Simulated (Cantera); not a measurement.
A closed system holds: 1 mol Si₂H₆, 3.6 mol N₂O, 0.21 mol H₂, held at 430 Pa.

These are equilibrium values from Cantera (NASA tables, ideal gas, pure condensed phases), not measurements of a reactor. Candidate condensed phases: H₂O, Si, SiO₂, Si₂N₂O, Si₃N₄; 35 gas species. The feed counts by its element totals alone. Mutual solubility and eutectic melting of coexisting phases are not modelled. The tables hold silica as quartz up to 1696 K and as liquid above; real silica turns to tridymite and cristobalite and melts near 1996 K. Equilibrium is a limit: real reactors are often held back by kinetics, nucleation or transport.

Over these rows the condensed part is SiO₂(β-quartz) + Si₂N₂O(s). Partial pressures as log10 of bar:

| T (K) | 1000/T (1/K) | log p SiO | log p N₂ | log p H₂ |
|---|---|---|---|---|
| 1325 | 0.7547 | -7.08 | -2.65 | -2.68 |
| 1375 | 0.7273 | -6.36 | -2.65 | -2.68 |
| 1425 | 0.7018 | -5.69 | -2.65 | -2.68 |
| 1475 | 0.6780 | ? | -2.65 | -2.69 |
| 1525 | 0.6557 | -4.48 | -2.65 | -2.69 |
| 1575 | 0.6349 | -3.94 | -2.66 | -2.70 |

Fit log p(SiO) = a + b·(1000/T) to the five rows, give the apparent enthalpy, and predict the row at 1475 K.

Means: 1000/T = 0.6949, log p = -5.510. Sxy = -0.257244, Sxx = 0.0098100, so b = -26.22 and a = -5.510 − (-26.22)×0.6949 = 12.71.
Apparent enthalpy: −19.145 × (-26.22) = 502 kJ/mol. With the condensed phases at unit activity, 1/3 SiO₂(β-quartz) + 1/3 Si₂N₂O(s) = SiO(g) + 1/3 N₂(g) links this pressure to the main gases: over the six rows their terms move log p by +0.00 in all, so the slope is close to that reaction's ΔH°. The five rows lie within 0.01 of the line.
Prediction at 1475 K: 12.71 + (-26.22)×0.6780 = -5.07. The computed value is -5.06, 0.01 from the line.
